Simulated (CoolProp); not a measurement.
CF3OCH3 (HFE-143m) at 293.15 K and 0.106 MPa is throttled through a valve to 0.0448 MPa with no heat exchange. Each further row changes one setting.

Model: reference Helmholtz-energy equation of state, Akasaka 2012, in CoolProp.

```json
[
 {"case": "as stated", "temperature change (K)": "___", "final density (kg/m³)": "___"},
 {"case": "outlet pressure 0.0134 MPa", "temperature change (K)": "___", "final density (kg/m³)": "___"},
 {"case": "outlet pressure 0.0582 MPa", "temperature change (K)": "___", "final density (kg/m³)": "___"}
]
```

Task: Complete the blanks.

Result: 
- as stated, temperature change (K): -1.6
- as stated, final density (kg/m³): 1.87
- outlet pressure 0.0134 MPa, temperature change (K): -2.4
- outlet pressure 0.0134 MPa, final density (kg/m³): 0.557
- outlet pressure 0.0582 MPa, temperature change (K): -1.2
- outlet pressure 0.0582 MPa, final density (kg/m³): 2.44
